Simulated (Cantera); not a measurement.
Standard-state values (1 bar) from the NASA 1993 polynomials, evaluated with Cantera. Values are per mole of reaction as written; species without (g) are pure solids or liquids, kept so even where they would boil at 1 bar.

2 CsOH → H2O2(g) + 2 Cs, with ΔH° = 697.1 kJ and ΔS° = 207.3 J/K at 300 K.

Question: How far is the shortcut ΔG° ≈ ΔH°(300 K) − T·ΔS°(300 K) from the full temperature-dependent value at 948, 998, 1048, 1098, 1148, 1198, 1248, 1298 K?

Answer: 
| T (K) | shortcut (kJ) | full (kJ) | difference (kJ) | difference in log10 K | condensed phases |
|---|---|---|---|---|---|
| 948 | 500.5 | 530.6 | -30.0 | 1.65 | CsOH(l), Cs(l) |
| 998 | 490.2 | 524.4 | -34.3 | 1.79 | CsOH(l), Cs(l) |
| 1048 | 479.8 | 518.4 | -38.6 | 1.92 | CsOH(l), Cs(l) |
| 1098 | 469.4 | 512.5 | -43.0 | 2.05 | CsOH(l), Cs(l) |
| 1148 | 459.1 | 506.6 | -47.5 | 2.16 | CsOH(l), Cs(l) |
| 1198 | 448.7 | 500.8 | -52.1 | 2.27 | CsOH(l), Cs(l) |
| 1248 | 438.3 | 495.1 | -56.8 | 2.38 | CsOH(l), Cs(l) |
| 1298 | 428.0 | 489.5 | -61.5 | 2.48 | CsOH(l), Cs(l) |
The shortcut ignores heat capacities and the phase changes listed.
